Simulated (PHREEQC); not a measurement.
PHREEQC input (ion-association model, phreeqc.dat):

```
SOLUTION 1
  temp 25
  units mol/kgw
  pH 7 charge
  F 0.045
  P 0.0038
  Na 0.0121
  Cl 0.0053
  K 0.0008
  C(4) 1 CO2(g) -2
END
```

Output (species under 1e-12 mol/kgw left out):

```
Initial solution 1.

-----------------------------Solution composition------------------------------

	Elements           Molality       Moles

	C(4)              3.390e-04   3.390e-04  Equilibrium with CO2(g)
	Cl                5.300e-03   5.300e-03
	F                 4.500e-02   4.500e-02
	K                 8.000e-04   8.000e-04
	Na                1.210e-02   1.210e-02
	P                 3.800e-03   3.800e-03

----------------------------Description of solution----------------------------

                                       pH  =   2.461      Charge balance
                                       pe  =   4.000
    Specific Conductance (µS/cm,  25°C)  = 2676
                        Density (g/cm³)  =   0.99812
                               Volume (L)  =   1.00366
                        Activity of water  =   0.999
                 Ionic strength (mol/kgw)  =   1.672e-02
                       Mass of water (kg)  =   1.000e+00
                 Total alkalinity (eq/kg)  =  -4.120e-02
                       Total CO2 (mol/kg)  =   3.390e-04
                       Temperature (°C)  =  25.00
                  Electrical balance (eq)  =   9.776e-12
 Percent error, 100*(Cat-|An|)/(Cat+|An|)  =   0.00
                               Iterations  =  14
                                  Total H  = 1.110612e+02
                                  Total O  = 5.552209e+01

----------------------------Distribution of species----------------------------

                                               Log       Log       Log    mole V
   Species          Molality    Activity  Molality  Activity     Gamma  cm³/mol

   H+              3.862e-03   3.460e-03    -2.413    -2.461    -0.048      0.00
   OH-             3.334e-12   2.921e-12   -11.477   -11.534    -0.057     -4.00
   H2O             5.551e+01   9.988e-01     1.744    -0.001     0.000     18.07
C(4)          3.390e-04
   CO2             3.390e-04   3.403e-04    -3.470    -3.468     0.002     34.43
   HCO3-           4.942e-08   4.368e-08    -7.306    -7.360    -0.054     24.81
   (CO2)2          2.117e-09   2.125e-09    -8.674    -8.673     0.002     68.87
   NaHCO3          2.601e-10   2.611e-10    -9.585    -9.583     0.002      1.80
Cl            5.300e-03
   Cl-             5.300e-03   4.650e-03    -2.276    -2.333    -0.057     18.17
F             4.500e-02
   HF              3.512e-02   3.525e-02    -1.454    -1.453     0.002     12.50
   F-              7.753e-03   6.793e-03    -2.111    -2.168    -0.057     -1.22
   HF2-            1.045e-03   9.188e-04    -2.981    -3.037    -0.056     22.15
   NaF             4.138e-05   4.154e-05    -4.383    -4.382     0.002      7.26
K             8.000e-04
   K+              8.000e-04   7.013e-04    -3.097    -3.154    -0.057      9.09
   KHPO4-          6.436e-11   5.688e-11   -10.191   -10.245    -0.054     38.22
Na            1.210e-02
   Na+             1.206e-02   1.063e-02    -1.919    -1.974    -0.055     -1.34
   NaF             4.138e-05   4.154e-05    -4.383    -4.382     0.002      7.26
   NaHPO4-         9.754e-10   8.620e-10    -9.011    -9.064    -0.054     34.68
   NaHCO3          2.601e-10   2.611e-10    -9.585    -9.583     0.002      1.80
P             3.800e-03
   H2PO4-          2.623e-03   2.318e-03    -2.581    -2.635    -0.054     33.32
   H3PO4           1.177e-03   1.181e-03    -2.929    -2.928     0.002     47.41
   HPO4-2          6.865e-08   4.160e-08    -7.163    -7.381    -0.218      7.08
   NaHPO4-         9.754e-10   8.620e-10    -9.011    -9.064    -0.054     34.68
   KHPO4-          6.436e-11   5.688e-11   -10.191   -10.245    -0.054     38.22

------------------------------Saturation indices-------------------------------

  Phase               SI** log IAP   log K(298 K,   1 atm)

  CO2(g)           -2.00     -3.47   -1.47  CO2	 Pressure   0.0 atm, phi 1.000
  H2(g)           -12.97    -16.07   -3.10  H2
  H2O(g)           -1.50     -0.00    1.50  H2O
  Halite           -5.88     -4.31    1.57  NaCl
  O2(g)           -57.35    -60.24   -2.89  O2
  Sylvite          -6.39     -5.49    0.90  KCl

**For a gas, SI = log10(fugacity). Fugacity = pressure * phi / 1 atm.
  For ideal gases, phi = 1.
```

This is a speciation only: nothing precipitates in the calculation. Rows of some solids may be left out of the saturation table. The pe isn't typed and stays at its default of 4, so the indices of metals, sulfur and redox gases mean little. The printed conductance leaves out ions that have no diffusion coefficient in the database.
